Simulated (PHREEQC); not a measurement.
Synthetic water in mg/kgw, 55 °C, pH 6.66, pe 8.4:

```json
[
 {"constituent": "Na", "mg/kgw": "48.8"},
 {"constituent": "K", "mg/kgw": "9.77"},
 {"constituent": "Ca", "mg/kgw": "7.17"},
 {"constituent": "Mg", "mg/kgw": "6.94"},
 {"constituent": "Cl", "mg/kgw": "28.6"},
 {"constituent": "S(6) as SO4", "mg/kgw": "43.4"},
 {"constituent": "Alkalinity as HCO3", "mg/kgw": "94.7"},
 {"constituent": "Ba", "mg/kgw": "1.86"}
]
```

Valence states are taken as typed.

Model: ion-association model, phreeqc.dat, run in PHREEQC.

Precipitation was switched off in this run.

**Question.** Predict the specific conductance, charge-balance error.

**Answer.** specific conductance 609 µS/cm; charge-balance error 1.0 %.

**Question.** In which forms is Ca present?

**Answer.** Ca+2 93 %, CaSO4 4.7 %, CaHCO3+ 1.8 % of the Ca.

Saturation is exceeded, for instance for Barite; the values hold only as long as no solid forms. Constants without temperature data keep their 25 °C values here.
